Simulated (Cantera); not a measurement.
Predominance diagram of Mg at 900 K against the partial pressures of O₂ and Cl₂ (log10, bar). Source: NASA polynomial tables (part measured, part estimated), evaluated in Cantera. Candidates: Mg(s), MgCl₂(s), MgO(s). Only these pure phases compete in this equilibrium. Not in the tables: oxide halides.

```
log p(Cl₂) \ log p(O₂)
        columns: -42, -39.7, -37.3, -35, -32.7, -30.3, -28, -25.7, -23.3, -21, -18.7, -16.3, -14, -11.7, -9.3, -7, -4.7, -2.3, 0
      0  A A A A A A A A A A A A A A A A A A B
   -2.7  A A A A A A A A A A A A A A A A B B B
   -5.5  A A A A A A A A A A A A A B B B B B B
   -8.2  A A A A A A A A A A A B B B B B B B B
  -10.9  A A A A A A A A A B B B B B B B B B B
  -13.6  A A A A A A A B B B B B B B B B B B B
  -16.4  A A A A B B B B B B B B B B B B B B B
  -19.1  A A B B B B B B B B B B B B B B B B B
  -21.8  B B B B B B B B B B B B B B B B B B B
  -24.5  B B B B B B B B B B B B B B B B B B B
  -27.3  B B B B B B B B B B B B B B B B B B B
    -30  B B B B B B B B B B B B B B B B B B B
```

A: MgCl₂(s); B: MgO(s).
